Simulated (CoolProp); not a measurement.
Vapour-liquid equilibrium of R125 (1) + CF3OCH3 (HFE-143m) (2) at 233 kPa; x and y are mole fractions of (1).

Computed with CoolProp (multi-fluid Helmholtz-energy mixture model, Lemmon 2005 and Akasaka 2012; pair parameters Bell 2016).

Problem. Give the bubble temperature and the first vapour's composition at x = 0.05, 0.15, 0.75. Is there an azeotrope?

Solution. x = 0.05: 268.6 K, y = 0.108; x = 0.15: 265.0 K, y = 0.295; x = 0.75: 248.5 K, y = 0.892. No azeotrope shows between x = 0.05 and 0.95.

The pair parameters rest on a limited set of measurements; away from them the model extrapolates.
